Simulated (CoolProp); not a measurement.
A single-stage vapour-compression cycle with the fluid: evaporating at 248.15 K (dew point), condensing at 295.15 K (bubble point), superheat 10 K, subcooling 2 K, compressor efficiency 0.65, no pressure losses. The same conditions are run with several fluids, on thermodynamics alone (safety and materials aside).

The numbers come from the reference Helmholtz-energy equation of state of each fluid (1-butene: Lemmon 2005; R22: Kamei 1995; R1234yf: Lemmon 2022; propylene: Lemmon 2013; R142b: Lemmon 2006; R1336mzz(E): Akasaka 2023) in CoolProp.

```tsv
fluid	cooling COP	pressure ratio	discharge temperature (K)	refrigerating effect (kJ/kg)	volumetric capacity (kJ/m³)
1-butene	2.93	5.91	335.0	325	398
R22	2.81	…	…	…	1510
R1234yf	…	…	319.2	128	877
propylene	…	4.19	340.7	317	1690
R142b	2.92	6.07	337.9	184	…
R1336mzz(E)	…	8.13	316.0	123	203
```

Question: Some entries are withheld; supply them.

Answer: 
- R22, pressure ratio: 4.78
- R22, discharge temperature (K): 360.5
- R22, refrigerating effect (kJ/kg): 177
- R1234yf, cooling COP: 2.75
- R1234yf, pressure ratio: 5.11
- propylene, cooling COP: 2.79
- R142b, volumetric capacity (kJ/m³): 446
- R1336mzz(E), cooling COP: 2.80
